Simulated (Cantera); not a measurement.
Input (Python, Cantera) and output of one run.

```python
import numpy as np
import cantera as ct

gas_names = """
    O2
""".split()
cond_names = """
    Ba(cr) Ba(L) BaO(s) BaO(L) Cu(cr) Cu(L) CuO(s) V(cr) V(L) V2O4(I) V2O4(II) V2O4(L)
""".split()


# ... load() reads the species with a 1 bar reference pressure and builds the phases ...
species = {s.name: s for s in load("nasa_gas.yaml", gas_names) + load("nasa_condensed.yaml", cond_names)}
# Each term lists the table entries of one substance; the one whose range holds T is used.
reactions = {
    '2 Ba + O2(g) = 2 BaO':
        [(-2, ['Ba(cr)', 'Ba(L)']), (-1, ['O2']), (2, ['BaO(s)', 'BaO(L)'])],
    '2 Cu + O2(g) = 2 CuO':
        [(-2, ['Cu(cr)', 'Cu(L)']), (-1, ['O2']), (2, ['CuO(s)'])],
    'V + O2(g) = 0.5 V2O4':
        [(-1, ['V(cr)', 'V(L)']), (-1, ['O2']), (0.5, ['V2O4(I)', 'V2O4(II)', 'V2O4(L)'])],
}


def pick(names, T):
    return next(species[n] for n in names if species[n].thermo.min_temp <= T <= species[n].thermo.max_temp)


results = []
for label, terms in reactions.items():
    print(label)
    print("     T/K   dH/kJ  dS/(J/K)   dG/kJ   log10 K")
    for T in [300, 500, 600, 700, 800, 900, 1000, 1100, 1200, 1300]:
        used = [(nu, pick(names, T)) for nu, names in terms]
        dH = sum(nu * s.thermo.h(T) for nu, s in used) / 1e6
        dS = sum(nu * s.thermo.s(T) for nu, s in used) / 1e3
        dG = dH - T * dS / 1e3
        logK = -dG * 1e6 / (ct.gas_constant * T * np.log(10))
        results.append((label, T, dH, dS, dG, logK, [s.name for _, s in used]))
        print(f"{T:8g} {dH:8.1f} {dS:8.1f} {dG:8.1f} {logK:8.2f}")
```

Output:

```
2 Ba + O2(g) = 2 BaO
     T/K   dH/kJ  dS/(J/K)   dG/kJ   log10 K
     300  -1096.2   -185.7  -1040.5   181.17
     500  -1094.3   -180.7  -1003.9   104.88
     600  -1093.4   -179.1   -985.9    85.83
     700  -1092.7   -178.0   -968.1    72.24
     800  -1092.2   -177.4   -950.3    62.05
     900  -1091.9   -177.0   -932.6    54.13
    1000  -1091.9   -177.0   -914.9    47.79
    1100  -1107.6   -192.7   -895.6    42.53
    1200  -1107.5   -192.6   -876.4    38.15
    1300  -1107.2   -192.4   -857.1    34.44
2 Cu + O2(g) = 2 CuO
     T/K   dH/kJ  dS/(J/K)   dG/kJ   log10 K
     300   -312.1   -186.2   -256.3    44.62
     500   -309.7   -180.3   -219.6    22.94
     600   -308.1   -177.3   -201.7    17.56
     700   -306.3   -174.6   -184.1    13.74
     800   -304.6   -172.2   -166.8    10.89
     900   -302.7   -170.1   -149.7     8.69
    1000   -300.9   -168.2   -132.8     6.93
    1100   -299.1   -166.4   -116.0     5.51
    1200   -297.3   -164.9    -99.5     4.33
    1300   -295.7   -163.6    -83.0     3.34
V + O2(g) = 0.5 V2O4
     T/K   dH/kJ  dS/(J/K)   dG/kJ   log10 K
     300   -713.6   -182.3   -658.9   114.72
     500   -707.1   -164.1   -625.0    65.29
     600   -705.6   -161.5   -608.7    52.99
     700   -704.1   -159.2   -592.7    44.23
     800   -702.6   -157.1   -576.9    37.67
     900   -701.1   -155.3   -561.3    32.57
    1000   -699.5   -153.7   -545.8    28.51
    1100   -698.0   -152.3   -530.5    25.19
    1200   -696.5   -150.9   -515.4    22.43
    1300   -694.9   -149.7   -500.3    20.10
```

Source: NASA polynomial tables (part measured, part estimated), evaluated in Cantera. Condensed species are held in their standard states even where they would react or evaporate.
